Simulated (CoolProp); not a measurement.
Computed with CoolProp (reference Helmholtz-energy equation of state, Akasaka 2012).

Q: For CF3OCH3 (HFE-143m), give the phase and the cv (kJ/(kg K)) at 290.5 K and 2090 kPa; 355.1 K and 58.5 kPa.

A: 
- 290.5 K and 2090 kPa: liquid; cv 0.972
- 355.1 K and 58.5 kPa: gas; cv 0.934
